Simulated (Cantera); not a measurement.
Cantera with NASA thermochemical tables; ideal gases at 1 bar, condensed phases pure. Values are per mole of reaction as written; species without (g) are pure solids or liquids, kept so even where they would boil at 1 bar.

Fe₂O₃ + 4 FeCl₃ → 6 FeCl₂(g) + 3 O(g)

| T (K) | ΔH° (kJ) | ΔS° (J/K) | ΔG° (kJ) | log10 K | condensed phases |
|---|---|---|---|---|---|
| 425 | … | … | … | … | Fe₂O₃(s), FeCl₃(s) |
| 525 | … | … | … | … | Fe₂O₃(s), FeCl₃(s) |
| 625 | … | … | … | … | Fe₂O₃(s), FeCl₃(l) |
| 725 | 2073.9 | 1174.2 | 1222.6 | -88.09 | Fe₂O₃(s), FeCl₃(l) |
| 825 | 2047.8 | 1140.4 | 1106.9 | -70.08 | Fe₂O₃(s), FeCl₃(l) |
| 925 | … | … | … | … | Fe₂O₃(s), FeCl₃(l) |

Complete the blanks.


- 425, ΔH° (kJ): 2310.8
- 425, ΔS° (J/K): 1584.6
- 425, ΔG° (kJ): 1637.3
- 425, log10 K: -201.23
- 525, ΔH° (kJ): 2293.8
- 525, ΔS° (J/K): 1549.1
- 525, ΔG° (kJ): 1480.6
- 525, log10 K: -147.31
- 625, ΔH° (kJ): 2099.3
- 625, ΔS° (J/K): 1211.9
- 625, ΔG° (kJ): 1341.9
- 625, log10 K: -112.15
- 925, ΔH° (kJ): 2021.3
- 925, ΔS° (J/K): 1110.1
- 925, ΔG° (kJ): 994.4
- 925, log10 K: -56.15
